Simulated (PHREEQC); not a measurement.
PHREEQC input (ion-association model, phreeqc.dat):

```
SOLUTION 1
  temp 17
  units mmol/kgw
  pH 7 charge
  F 59.398
  N(-3) 5.1
  Si 0.033
  S(6) 0.58
END
```

Output (species under 1e-12 mol/kgw left out):

```
Initial solution 1.

-----------------------------Solution composition------------------------------

	Elements           Molality       Moles

	F                 5.940e-02   5.940e-02
	N(-3)             5.100e-03   5.100e-03
	S(6)              5.800e-04   5.800e-04
	Si                3.300e-05   3.300e-05

----------------------------Description of solution----------------------------

                                       pH  =   2.295      Charge balance
                                       pe  =   4.000
    Specific Conductance (µS/cm,  17°C)  = 2177
                        Density (g/cm³)  =   0.99940
                               Volume (L)  =   1.00193
                        Activity of water  =   0.999
                 Ionic strength (mol/kgw)  =   1.111e-02
                       Mass of water (kg)  =   1.000e+00
                 Total alkalinity (eq/kg)  =  -5.546e-02
                       Temperature (°C)  =  17.00
                  Electrical balance (eq)  =  -1.024e-16
 Percent error, 100*(Cat-|An|)/(Cat+|An|)  =  -0.00
                               Iterations  =  15
                                  Total H  = 1.110882e+02
                                  Total O  = 5.550854e+01

----------------------------Distribution of species----------------------------

                                               Log       Log       Log    mole V
   Species          Molality    Activity  Molality  Activity     Gamma  cm³/mol

   H+              5.568e-03   5.072e-03    -2.254    -2.295    -0.040      0.00
   OH-             1.177e-12   1.056e-12   -11.929   -11.976    -0.047     -4.42
   H2O             5.551e+01   9.988e-01     1.744    -0.001     0.000     18.04
F             5.940e-02
   HF              4.822e-02   4.834e-02    -1.317    -1.316     0.001     12.09
   F-              8.165e-03   7.321e-03    -2.088    -2.135    -0.047     -1.39
   HF2-            1.409e-03   1.266e-03    -2.851    -2.898    -0.046     21.69
   SiF6-2          3.300e-05   2.175e-05    -4.481    -4.662    -0.181     42.23
N(-3)         5.100e-03
   NH4+            5.082e-03   4.541e-03    -2.294    -2.343    -0.049     17.73
   NH4SO4-         1.844e-05   1.657e-05    -4.734    -4.781    -0.046     35.01
   NH3             2.846e-10   2.853e-10    -9.546    -9.545     0.001     24.02
S(6)          5.800e-04
   SO4-2           4.302e-04   2.833e-04    -3.366    -3.548    -0.181     13.54
   HSO4-           1.313e-04   1.180e-04    -3.882    -3.928    -0.046     39.71
   NH4SO4-         1.844e-05   1.657e-05    -4.734    -4.781    -0.046     35.01
Si            3.300e-05
   SiF6-2          3.300e-05   2.175e-05    -4.481    -4.662    -0.181     42.23

------------------------------Saturation indices-------------------------------

  Phase               SI** log IAP   log K(290 K,   1 atm)

  Chalcedony       -9.53    -13.18   -3.65  SiO2
  H2(g)           -12.62    -15.70   -3.08  H2
  H2O(g)           -1.72     -0.00    1.71  H2O
  NH3(g)          -11.51     -9.54    1.97  NH3
  O2(g)           -60.80    -63.63   -2.83  O2
  Quartz           -9.08    -13.18   -4.10  SiO2
  SiO2(a)         -10.40    -13.18   -2.78  SiO2

**For a gas, SI = log10(fugacity). Fugacity = pressure * phi / 1 atm.
  For ideal gases, phi = 1.
```

No solid was allowed to form. Complexes and solids missing from the database can't appear. SiF6-2 is the database's only silicon fluoride. Rows of some solids may be left out of the saturation table. The pe isn't typed and stays at its default of 4, so the indices of metals, sulfur and redox gases mean little. The printed conductance leaves out ions that have no diffusion coefficient in the database. Solids whose constants lack an enthalpy keep their 25 °C log K in the table.
